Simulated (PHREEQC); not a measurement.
Part of a PHREEQC output (ion-association model, phreeqc.dat) (species under 1e-09 mol/kgw left out):

```
Initial solution 1.

-----------------------------Solution composition------------------------------

	Elements           Molality       Moles

	Cl                5.002e-01   5.002e-01
	Fe(3)             5.000e-05   5.000e-05
	Mg                2.500e-01   2.500e-01
	N(5)              1.100e-01   1.100e-01

----------------------------Description of solution----------------------------

                                       pH  =   1.085      Charge balance
                                       pe  =   4.000
    Specific Conductance (µS/cm,  25°C)  = 66157
                        Density (g/cm³)  =   1.01985
                               Volume (L)  =   1.01068
                        Activity of water  =   0.984
                 Ionic strength (mol/kgw)  =   8.602e-01
                       Mass of water (kg)  =   1.000e+00
                 Total alkalinity (eq/kg)  =  -1.101e-01
                       Temperature (°C)  =  25.00
                  Electrical balance (eq)  =   1.194e-15
 Percent error, 100*(Cat-|An|)/(Cat+|An|)  =   0.00
                               Iterations  =  13
                                  Total H  = 1.111224e+02
                                  Total O  = 5.583622e+01

----------------------------Distribution of species----------------------------

                                               Log       Log       Log    mole V
   Species          Molality    Activity  Molality  Activity     Gamma  cm³/mol

   H+              1.100e-01   8.222e-02    -0.959    -1.085    -0.126      0.00
   H2O             5.551e+01   9.835e-01     1.744    -0.007     0.000     18.07
Cl            5.002e-01
   Cl-             5.001e-01   3.084e-01    -0.301    -0.511    -0.210     18.88
   FeCl+2          3.023e-05   5.377e-06    -4.520    -5.269    -0.750     (0)
   FeCl2+          1.140e-05   7.407e-06    -4.943    -5.130    -0.187     (0)
   FeCl3           1.874e-07   2.284e-07    -6.727    -6.641     0.086     (0)
Fe(3)         5.000e-05
   FeCl+2          3.023e-05   5.377e-06    -4.520    -5.269    -0.750     (0)
   FeCl2+          1.140e-05   7.407e-06    -4.943    -5.130    -0.187     (0)
   Fe+3            7.929e-06   5.774e-07    -5.101    -6.238    -1.138     (0)
   FeOH+2          2.507e-07   4.460e-08    -6.601    -7.351    -0.750     (0)
   FeCl3           1.874e-07   2.284e-07    -6.727    -6.641     0.086     (0)
Mg            2.500e-01
   Mg+2            2.500e-01   7.291e-02    -0.602    -1.137    -0.535    -20.28
N(5)          1.100e-01
   NO3-            1.100e-01   6.227e-02    -0.959    -1.206    -0.247     30.41

------------------------------Saturation indices-------------------------------

  Phase               SI** log IAP   log K(298 K,   1 atm)

  Fe(OH)3(a)       -7.90     -3.01    4.89  Fe(OH)3
  Goethite         -2.00     -3.00   -1.00  FeOOH
  H2(g)           -10.22    -13.32   -3.10  H2
  H2O(g)           -1.51     -0.01    1.50  H2O
  Hematite         -1.98     -5.99   -4.01  Fe2O3
  O2(g)           -62.86    -65.75   -2.89  O2

**For a gas, SI = log10(fugacity). Fugacity = pressure * phi / 1 atm.
  For ideal gases, phi = 1.
```

Problem. What share of the Fe does its main species hold, and what mean charge does dissolved Fe carry?

Solution. FeCl+2 holds 60 % of the Fe; over all its species the charge per Fe is 1.92.

This is a speciation only: nothing precipitates in the calculation. The ionic strength is past about 0.7 mol/kgw, beyond the range of this activity model, so the values are rough. Species that the database lacks are ignored. Rows of some solids may be left out of the saturation table. The pe isn't typed and stays at its default of 4, so the indices of metals, sulfur and redox gases mean little.
